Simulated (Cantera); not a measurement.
A freely propagating, adiabatic, planar premixed flame of 9.98 % CH₄, 15.0 % O₂, 75.0 % N₂, equivalence ratio 1.3, unburnt at 375 K and 2.30 bar; mixture-averaged transport, grid criteria slope 0.08 and curve 0.16, no radiation.

Cantera simulation using GRI-Mech 3.0 (53 species, 325 reactions); the numbers are that mechanism's predictions, not measurements. Burning velocities carry a grid error of a few per cent, more on coarse grids.

Question: Predict: laminar burning velocity; thermal thickness; peak x(CH₂CO); peak x(CO); peak x(CH₃); peak x(H₂O₂).

Answer: 
```json
{
  "laminar_burning_velocity": "6.89 cm/s",
  "thermal_thickness": "1.02 mm",
  "peak x(CH₂CO)": "0.000314",
  "peak x(CO)": "0.0515",
  "peak x(CH₃)": "0.000715",
  "peak x(H₂O₂)": "2.93e-5"
}
```
